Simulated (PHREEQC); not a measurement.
Model water analysis in mmol/kgw, 11 °C, pH 8.57, pe 12.9: Na 462; K 1.84; Ca 8.95; Mg 8.6; Cl 329; S(6) 90.1; Alkalinity (meq/kgw) 0.142; Sr 1.08.

Valence states are taken as typed.

Model: ion-association model, wateq4f.dat, run in PHREEQC.

No solid was allowed to form.

Task: Predict the ionic strength.

Result: ionic strength 0.539 mol/kgw.

Task: In which forms is C present?

Result: HCO3- 80 %, NaHCO3 8.6 %, CO3-2 3.0 %, NaCO3- 2.8 %, MgHCO3+ 1.6 %, CaCO3 1.3 % of the C.

Saturation is exceeded, for instance for Celestite; the values hold only as long as no solid forms. Species that the database lacks are ignored. Constants without temperature data keep their 25 °C values here.
